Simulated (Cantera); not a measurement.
An adiabatic, constant-volume homogeneous reactor starts with CH4 : O2 : N2 = 1 : 3.77 : 14.2 (molar parts), at 1275 K and 10.0 bar. Integrator tolerance rtol = 1e-08.

Cantera simulation using GRI-Mech 3.0 (53 species, 325 reactions); the numbers are that mechanism's predictions, not measurements.

Task: What does this change do: constant pressure in place of constant volume?

Result: 
| quantity | before | after |
|---|---|---|
| time of steepest temperature rise | 1.42 ms | 1.48 ms |
| temperature at 0.200 s | 2555 K | 2325 K |
| equilibrium temperature | 2555 K | 2325 K |
| x(CH4) at 0.200 s | <1e-12 (gas-phase equilibrium <1e-12) | <1e-12 (gas-phase equilibrium <1e-12) |
| x(O2) at 0.200 s | 0.0842 (gas-phase equilibrium 0.0842) | 0.0873 (gas-phase equilibrium 0.0873) |
| x(C2H6) at 0.200 s | <1e-12 (gas-phase equilibrium <1e-12) | <1e-12 (gas-phase equilibrium <1e-12) |
| x(H2O2) at 0.200 s | 1.04e-6 (gas-phase equilibrium 1.04e-6) | 4.54e-7 (gas-phase equilibrium 4.54e-7) |
| x(CH2CO) at 0.200 s | <1e-12 (gas-phase equilibrium <1e-12) | <1e-12 (gas-phase equilibrium <1e-12) |

Task: What does this change do: initial temperature 1275 to 1773 K?

Result: 
```json
[
 {"quantity": "time of steepest temperature rise", "before": "1.42 ms", "after": "17.0 µs"},
 {"quantity": "temperature at 0.200 s", "before": "2555 K", "after": "2857 K"},
 {"quantity": "equilibrium temperature", "before": "2555 K", "after": "2857 K"},
 {"quantity": "x(CH4) at 0.200 s", "before": "<1e-12 (gas-phase equilibrium <1e-12)", "after": "<1e-12 (gas-phase equilibrium <1e-12)"},
 {"quantity": "x(O2) at 0.200 s", "before": "0.0842 (gas-phase equilibrium 0.0842)", "after": "0.0795 (gas-phase equilibrium 0.0795)"},
 {"quantity": "x(C2H6) at 0.200 s", "before": "<1e-12 (gas-phase equilibrium <1e-12)", "after": "<1e-12 (gas-phase equilibrium <1e-12)"},
 {"quantity": "x(H2O2) at 0.200 s", "before": "1.04e-6 (gas-phase equilibrium 1.04e-6)", "after": "1.48e-6 (gas-phase equilibrium 1.48e-6)"},
 {"quantity": "x(CH2CO) at 0.200 s", "before": "<1e-12 (gas-phase equilibrium <1e-12)", "after": "<1e-12 (gas-phase equilibrium <1e-12)"}
]
```
